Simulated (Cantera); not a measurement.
Input (Python, Cantera) and output of one run.

```python
import numpy as np
import cantera as ct

gas_names = """
    C CF CF2 CF3 CF4 CH CHF3 CH2 CH2F2 CH3 CH3F CH4 C2 C2F2 C2F4 C2H C2HF C2H2,acetylene C2H2,vinylidene
    C2H3,vinyl C2H4 C2H5 C2H6 C3 C3H3,propargyl C3H4,allene C3H4,propyne C3H4,cyclo- C3H5,allyl
    C3H6,propylene C3H6,cyclo- C3H7,n-propyl C3H7,i-propyl C3H8 C4 C4H2 C4H4,1,3-cyclo- C4H6,butadiene
    C4H6,2-butyne C4H6,cyclo- C4H8,1-butene C4H8,cis2-buten C4H8,tr2-butene C4H8,isobutene C4H8,cyclo-
    C4H9,n-butyl C4H9,i-butyl C4H9,s-butyl C4H9,t-butyl C4H10,isobutane C4H10,n-butane C5 C5H6,1,3cyclo-
    C5H8,cyclo- C5H10,1-pentene C5H10,cyclo- C5H11,pentyl C5H11,t-pentyl C5H12,n-pentane C5H12,i-pentane
    CH3C(CH3)2CH3 C6H2 C6H5,phenyl C6H6 C6H10,cyclo- C6H12,1-hexene C6H12,cyclo- C6H13,n-hexyl
    C7H7,benzyl C7H8 C7H14,1-heptene C7H15,n-heptyl C7H16,n-heptane C8H8,styrene C8H10,ethylbenz
    C8H16,1-octene C8H17,n-octyl C8H18,isooctane C8H18,n-octane C9H19,n-nonyl C10H8,naphthale
    C10H21,n-decyl C12H9,o-bipheny C12H10,bipheny F F2 H HF H2 H2F2 H3F3 H4F4 H5F5 H6F6 H7F7
""".split()
cond_names = """
    C(gr) C6H6(L) C7H8(L) C8H18(L),n-octa
""".split()


def load(file, names, dense=False):
    # The tables refer to 1 bar. Condensed volumes are neglected.
    table = {s.name: s for s in ct.Species.list_from_file(file)}
    out = []
    for n in names:
        d = dict(table[n].input_data)
        d["thermo"] = dict(d["thermo"], **{"reference-pressure": 1e5})
        if dense:
            d["equation-of-state"] = {"model": "constant-volume", "density": "1e6 g/cm^3"}
        out.append(ct.Species.from_dict(d))
    return out


gas = ct.Solution(thermo="ideal-gas", species=load("nasa_gas.yaml", gas_names))
cond = {s.name: ct.Solution(thermo="fixed-stoichiometry", species=[s], name=s.name)
        for s in load("nasa_condensed.yaml", cond_names, dense=True)}
atoms = {
    'CH2F2': {'C': 1, 'H': 2, 'F': 2},
}
top_T = {'C(gr)': 4500}  # K; cautious upper limits of use, not melting points


def equilibrate(T, P, feed):
    n = {}
    for name, mol in feed.items():
        for a, k in atoms[name].items():
            n[a] = n.get(a, 0.0) + k * mol
    gas.TPX = T, P, n
    mass = sum(n.values()) * gas.mean_molecular_weight
    gas.equilibrate("TP")
    valid = [c for c in cond.values() if c.min_temp <= T <= top_T.get(c.name, c.max_temp)]
    mix = ct.Mixture([(gas, mass / gas.mean_molecular_weight)] + [(c, 0.0) for c in valid])
    mix.T, mix.P = T, P
    mix.equilibrate("TP", solver="vcs", rtol=1e-11, max_steps=5000)
    return mix


results = []
feed = {'CH2F2': 1}  # mol
T = 850  # K
P = 5.7  # Pa
mix = equilibrate(T, P, feed)
results.append((T, P, feed, dict(zip(mix.species_names, mix.species_moles))))
print(gas.report(threshold=1e-05))
for i in range(1, mix.n_phases):
    print(f"{mix.phase(i).name:16s} {mix.phase_moles(i):12.5e} mol")
```

Output:

```
       temperature   850 K
          pressure   5.7 Pa
           density   1.6136e-05 kg/m^3
  mean mol. weight   20.006 kg/kmol
   phase of matter   gas

                          1 kg             1 kmol
                     ---------------   ---------------
          enthalpy       -1.2816e+07       -2.5639e+08  J
   internal energy       -1.3169e+07       -2.6346e+08  J
           entropy             14279        2.8567e+05  J/K
    Gibbs function       -2.4953e+07       -4.9921e+08  J
 heat capacity c_p            1483.5             29679  J/K
 heat capacity c_v            1067.9             21365  J/K

                      mass frac. Y      mole frac. X     chem. pot. / RT
                     ---------------   ---------------   ---------------
                HF                 1                 1           -70.637
     [  +94 minor]        6.5414e-08        4.1386e-08

C(gr)             1.00000e+00 mol
```

These are equilibrium values from Cantera (NASA tables, ideal gas, pure condensed phases), not measurements of a reactor.
